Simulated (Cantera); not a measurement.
Charge: 1 mol Si, a varied amount of Br₂, at 1325 °C and 0.705 Torr.

Method: chemical equilibrium by Gibbs-energy minimisation in Cantera with the NASA 1993 tables (ideal gas, pure condensed phases). Candidate condensed phases: Br₂, Si; 9 gas species. Rates play no part.

Problem. Which condensed phases are stable at each of these points (n(Br₂) (mol)): 0.52, 1.6, 2.7, 3.8, 4.9, 6, 7.1, 8.1?

Solution. 
```tsv
n(Br₂) (mol)	condensed phases	Si condensed (%)
0.52	Si(s)	50.1
1.6	gas only	0.0
2.7	gas only	0.0
3.8	gas only	0.0
4.9	gas only	0.0
6	gas only	0.0
7.1	gas only	0.0
8.1	gas only	0.0
```

At 0.52 mol Br₂ the condensed part is Si(s). From 1.6 mol Br₂ to 8.1 mol Br₂ nothing is condensed.
